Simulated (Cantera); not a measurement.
Cantera with NASA thermochemical tables; ideal gases at 1 bar, condensed phases pure. Values are per mole of reaction as written; species without (g) are pure solids or liquids, kept so even where they would boil at 1 bar. VO: taken at fixed stoichiometry.

Between 300 and 2523 K, where is each reaction favourable under standard conditions?
- O(g) + V ⇌ VO
- H₂O₂(g) + VO ⇌ VO₂(g) + H₂O(g)


- O(g) + V ⇌ VO: ΔG° is -636 kJ at 300 K and -327 kJ at 2523 K; it stays negative (K > 1). ΔH° is -634 kJ and ΔS° -122 J/K at 2523 K.
- H₂O₂(g) + VO ⇌ VO₂(g) + H₂O(g): ΔG° is 39 kJ at 300 K and -284 kJ at 2523 K; it changes sign between 300 and 2323 K. ΔH° is -23 kJ and ΔS° 103 J/K at 2523 K.
